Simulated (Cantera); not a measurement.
A closed system holds: 1 mol Fe, 3.2 mol NH3, a varied amount of CO, equilibrated at 1223.15 K and 54.0 mbar.

These are equilibrium values from Cantera (NASA tables, ideal gas, pure condensed phases), not measurements of a reactor. Candidate condensed phases: C, C6H6, C7H8, C8H18, Fe, Fe(CO)5, FeO, Fe(OH)2, Fe(OH)3, Fe2O3, Fe3O4, H2O; 140 gas species. Condensed phases not in the tables: cementite and carbon dissolved in iron. The numbers say what is thermodynamically allowed, not how fast it happens.

Problem. At 56 mol CO, list the 4 most abundant gas species with their mole fractions, and the condensed phases.

Solution. CO 0.897, H2 0.0769, N2 0.0257, CO2 0.000596. Condensed: C(graphite) + Fe(γ).
